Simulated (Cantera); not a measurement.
A freely propagating, adiabatic, planar premixed flame of 3.64 % C2H6, 16.3 % O2, 80.0 % N2, unburnt at 598 K and 495 Torr; mixture-averaged transport, grid criteria slope 0.08 and curve 0.16, no radiation.

Detailed kinetics in Cantera: GRI-Mech 3.0 (53 species, 325 reactions). Burning velocities carry a grid error of a few per cent, more on coarse grids.

Question: Predict: laminar burning velocity; thermal thickness; peak x(CO); peak x(CH2CO); peak x(HCN); peak x(OH).

Answer: 
```
Property                     Result
------------------------  ---------
laminar burning velocity  79.5 cm/s
thermal thickness          0.635 mm
peak x(CO)                   0.0371
peak x(CH2CO)              0.000571
peak x(HCN)                 6.12e-7
peak x(OH)                  0.00542
```
